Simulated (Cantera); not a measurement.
A perfectly stirred reactor is fed with 3.62 % C₂H₄, 17.2 % O₂, 79.2 % N₂, at 101000 Pa; it is adiabatic with a 323 K inlet, and is followed from long to short residence time, starting on the burning branch (τ in s: 0.16, 0.071, 0.031, 0.014, 0.006, 0.0026, 0.0011, 0.0005, 0.00022, 9.5e-05, 4.2e-05).

Detailed kinetics in Cantera: GRI-Mech 3.0 (53 species, 325 reactions). GRI-Mech 3.0 was tuned for natural gas; its chemistry of ethylene as a main component is partial and can be far from experiment.

**Question.** Predict: blow-out, bracketed by the residence times tried; x(C₂H₄) at τ = 0.160 s; x(O₂) at τ = 0.160 s; x(H) at τ = 0.160 s; x(CO) at τ = 0.160 s; x(CH₂CO) at τ = 0.160 s; x(C₂H₄) at τ = 2.60 ms; x(O₂) at τ = 2.60 ms; x(H) at τ = 2.60 ms; x(CO) at τ = 2.60 ms; x(CH₂CO) at τ = 2.60 ms.

**Answer.** 
```json
{
 "blow_out_bracketed_by_the_residence_times_tried": "burning at 0.220 ms, out at 95.0 µs",
 "x(C₂H₄) at τ = 0.160 s": "4.96e-6",
 "x(O₂) at τ = 0.160 s": "0.0636",
 "x(H) at τ = 0.160 s": "1.83e-5",
 "x(CO) at τ = 0.160 s": "0.000443",
 "x(CH₂CO) at τ = 0.160 s": "2.70e-6",
 "x(C₂H₄) at τ = 2.60 ms": "5.17e-5",
 "x(O₂) at τ = 2.60 ms": "0.0656",
 "x(H) at τ = 2.60 ms": "0.000725",
 "x(CO) at τ = 2.60 ms": "0.00573",
 "x(CH₂CO) at τ = 2.60 ms": "3.06e-5"
}
```
